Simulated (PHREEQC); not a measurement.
PHREEQC input (ion-association model, wateq4f.dat):

```
SOLUTION_MASTER_SPECIES
  Tma  Tma+  0  Tma  74.145  # tetramethylammonium, taken as a free cation
SOLUTION_SPECIES
  Tma+ = Tma+
    -log_k 0
    -gamma 4.0 0
SOLUTION 1
  temp 20
  units mol/kgw
  pH 7 charge
  Li 0.0011
  Cl 0.025
  Tma 0.025
END
```

Output (species under 1e-08 mol/kgw left out):

```
Initial solution 1.

-----------------------------Solution composition------------------------------

	Elements           Molality       Moles

	Cl                2.500e-02   2.500e-02
	Li                1.100e-03   1.100e-03
	Tma               2.500e-02   2.500e-02

----------------------------Description of solution----------------------------

                                       pH  =  11.141      Charge balance
                                       pe  =   4.000
                        Activity of water  =   0.999
                 Ionic strength (mol/kgw)  =   2.610e-02
                       Mass of water (kg)  =   1.000e+00
                 Total alkalinity (eq/kg)  =   1.100e-03
                       Temperature (°C)  =  20.00
                  Electrical balance (eq)  =  -3.302e-11
 Percent error, 100*(Cat-|An|)/(Cat+|An|)  =  -0.00
                               Iterations  =   8
                                  Total H  = 1.110135e+02
                                  Total O  = 5.550732e+01

----------------------------Distribution of species----------------------------

                                               Log       Log       Log    mole V
   Species          Molality    Activity  Molality  Activity     Gamma  cm³/mol

   OH-             1.100e-03   9.386e-04    -2.959    -3.028    -0.069     (0)
   H2O             5.551e+01   9.991e-01     1.744    -0.000     0.000     18.05
Cl            2.500e-02
   Cl-             2.500e-02   2.135e-02    -1.602    -1.671    -0.069     (0)
Li            1.100e-03
   Li+             1.100e-03   9.536e-04    -2.959    -3.021    -0.062     (0)
Tma           2.500e-02
   Tma+            2.500e-02   2.140e-02    -1.602    -1.669    -0.067     (0)

------------------------------Saturation indices-------------------------------

  Phase               SI** log IAP   log K(293 K,   1 atm)

  H2(g)           -30.28    -33.41   -3.13  H2
  H2O(g)           -1.64     -0.00    1.64  H2O
  O2(g)           -24.35    -27.20   -2.85  O2

**For a gas, SI = log10(fugacity). Fugacity = pressure * phi / 1 atm.
  For ideal gases, phi = 1.
```

No solid was allowed to form. (CH3)4N+ isn't in the database: it is added as a free cation with an ion size of 4 Å. Rows of some solids may be left out of the saturation table. The pe isn't typed and stays at its default of 4, so the indices of metals, sulfur and redox gases mean little.
